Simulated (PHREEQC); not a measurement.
Part of a PHREEQC output (ion-association model, phreeqc.dat) (species under 1e-09 mol/kgw left out):

```
Initial solution 1.

-----------------------------Solution composition------------------------------

	Elements           Molality       Moles

	Cl                6.600e-04   6.600e-04
	F                 8.568e-03   8.568e-03
	K                 6.600e-03   6.600e-03
	N(-3)             1.560e-04   1.560e-04
	Si                7.800e-05   7.800e-05

----------------------------Description of solution----------------------------

                                       pH  =   3.651      Charge balance
                                       pe  =   4.000
    Specific Conductance (µS/cm,  25°C)  = 911
                        Density (g/cm³)  =   0.99740
                               Volume (L)  =   1.00306
                        Activity of water  =   1.000
                 Ionic strength (mol/kgw)  =   7.075e-03
                       Mass of water (kg)  =   1.000e+00
                 Total alkalinity (eq/kg)  =  -2.472e-03
                       Temperature (°C)  =  25.00
                  Electrical balance (eq)  =  -2.332e-15
 Percent error, 100*(Cat-|An|)/(Cat+|An|)  =  -0.00
                               Iterations  =  19
                                  Total H  = 1.110152e+02
                                  Total O  = 5.550622e+01

----------------------------Distribution of species----------------------------

                                               Log       Log       Log    mole V
   Species          Molality    Activity  Molality  Activity     Gamma  cm³/mol

   H+              2.417e-04   2.233e-04    -3.617    -3.651    -0.034      0.00
   H2O             5.551e+01   9.997e-01     1.744    -0.000     0.000     18.07
Cl            6.600e-04
   Cl-             6.600e-04   6.035e-04    -3.180    -3.219    -0.039     18.12
F             8.568e-03
   F-              6.138e-03   5.610e-03    -2.212    -2.251    -0.039     -1.27
   HF              1.876e-03   1.879e-03    -2.727    -2.726     0.001     12.50
   SiF6-2          7.753e-05   5.479e-05    -4.111    -4.261    -0.151     42.77
   HF2-            4.419e-05   4.044e-05    -4.355    -4.393    -0.038     22.11
K             6.600e-03
   K+              6.600e-03   6.033e-03    -2.180    -2.219    -0.039      9.05
N(-3)         1.560e-04
   NH4+            1.560e-04   1.422e-04    -3.807    -3.847    -0.040     18.01
Si            7.800e-05
   SiF6-2          7.753e-05   5.479e-05    -4.111    -4.261    -0.151     42.77
   H4SiO4          4.656e-07   4.664e-07    -6.332    -6.331     0.001     52.08

------------------------------Saturation indices-------------------------------

  Phase               SI** log IAP   log K(298 K,   1 atm)

  Chalcedony       -2.78     -6.33   -3.55  SiO2
  H2(g)           -15.35    -18.45   -3.10  H2
  H2O(g)           -1.50     -0.00    1.50  H2O
  NH3(g)          -11.24     -9.44    1.80  NH3
  O2(g)           -52.58    -55.48   -2.89  O2
  Quartz           -2.35     -6.33   -3.98  SiO2
  SiO2(a)          -3.62     -6.33   -2.71  SiO2
  Sylvite          -6.34     -5.44    0.90  KCl

**For a gas, SI = log10(fugacity). Fugacity = pressure * phi / 1 atm.
  For ideal gases, phi = 1.
```

Problem. What share of the F does its main species hold, and what mean charge does dissolved F carry?

Solution. F- holds 72 % of the F; over all its species the charge per F is -0.74.

No solid was allowed to form. SiF6-2 is the database's only silicon fluoride. Rows of some solids may be left out of the saturation table. The pe isn't typed and stays at its default of 4, so the indices of metals, sulfur and redox gases mean little.
